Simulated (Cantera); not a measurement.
Cantera run:

```python
import numpy as np
import cantera as ct

gas_names = """
    H2 Li NH3
""".split()
cond_names = """
    Li3N(s)
""".split()


def load(file, names, dense=False):
    # The tables refer to 1 bar. Condensed volumes are neglected.
    table = {s.name: s for s in ct.Species.list_from_file(file)}
    out = []
    for n in names:
        d = dict(table[n].input_data)
        d["thermo"] = dict(d["thermo"], **{"reference-pressure": 1e5})
        if dense:
            d["equation-of-state"] = {"model": "constant-volume", "density": "1e6 g/cm^3"}
        out.append(ct.Species.from_dict(d))
    return out


species = {s.name: s for s in load("nasa_gas.yaml", gas_names) + load("nasa_condensed.yaml", cond_names)}
# Each term lists the table entries of one substance; the one whose range holds T is used.
reactions = {
    '3 H2(g) + 2 Li3N = 6 Li(g) + 2 NH3(g)':
        [(-3, ['H2']), (-2, ['Li3N(s)']), (6, ['Li']), (2, ['NH3'])],
}


def pick(names, T):
    return next(species[n] for n in names if species[n].thermo.min_temp <= T <= species[n].thermo.max_temp)


results = []
for label, terms in reactions.items():
    print(label)
    print("     T/K   dH/kJ  dS/(J/K)   dG/kJ   log10 K")
    for T in [450, 550, 650, 750, 850, 950, 1050]:
        used = [(nu, pick(names, T)) for nu, names in terms]
        dH = sum(nu * s.thermo.h(T) for nu, s in used) / 1e6
        dS = sum(nu * s.thermo.s(T) for nu, s in used) / 1e3
        dG = dH - T * dS / 1e3
        logK = -dG * 1e6 / (ct.gas_constant * T * np.log(10))
        results.append((label, T, dH, dS, dG, logK, [s.name for _, s in used]))
        print(f"{T:8g} {dH:8.1f} {dS:8.1f} {dG:8.1f} {logK:8.2f}")
```

Result:

```
3 H2(g) + 2 Li3N = 6 Li(g) + 2 NH3(g)
     T/K   dH/kJ  dS/(J/K)   dG/kJ   log10 K
     450   1184.6    678.5    879.3  -102.06
     550   1177.3    663.8    812.2   -77.13
     650   1168.7    649.6    746.5   -59.99
     750   1159.0    635.6    682.3   -47.52
     850   1147.9    621.8    619.4   -38.06
     950   1135.5    608.1    557.9   -30.67
    1050   1122.0    594.5    497.8   -24.76
```

Source: NASA polynomial tables (part measured, part estimated), evaluated in Cantera. Condensed species are held in their standard states even where they would react or evaporate.
